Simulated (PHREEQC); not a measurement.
Brackish or sea water: speciation

Synthetic water in mg/L, 5 °C, pH 8.11, pe 8.9:

```tsv
constituent	mg/L
Na	4910
K	261
Ca	106
Mg	722
Cl	7540
S(6) as SO4	3460
Alkalinity as HCO3	111
Ba	2.75
```

Valence states are taken as typed.

All values are PHREEQC results (ion-association model, phreeqc.dat), not measurements.

- ionic strength = 0.322 mol/kgw
- activity of water = 0.992
- specific conductance = 14600 µS/cm
- density = 1.014 g/cm³
- charge-balance error = -0.3 %

| species | molality | activity | log γ |
|---|---|---|---|
| Cl- | 0.216 | 0.149 | -0.162 |
| Na+ | 0.211 | 0.155 | -0.134 |
| SO4-2 | 0.0242 | 0.00613 | -0.596 |
| Mg+2 | 0.0241 | 0.00776 | -0.492 |
| K+ | 0.00661 | 0.00451 | -0.166 |
| MgSO4 | 0.00596 | 0.00642 | 0.032 |
| NaSO4- | 0.00576 | 0.00417 | -0.140 |
| Ca+2 | 0.00214 | 0.000630 | -0.530 |
| HCO3- | 0.00152 | 0.00110 | -0.140 |
| CaSO4 | 0.000543 | 0.000585 | 0.032 |
| KSO4- | 0.000185 | 0.000134 | -0.140 |
| MgHCO3+ | 0.000138 | 9.55e-5 | -0.161 |

Precipitation was switched off in this run. Saturation is exceeded, for instance for Barite; the values hold only as long as no solid forms. Complexes and solids missing from the database can't appear. Away from 25 °C the constants follow the database's enthalpies or fits; those with neither stay at their 25 °C values.
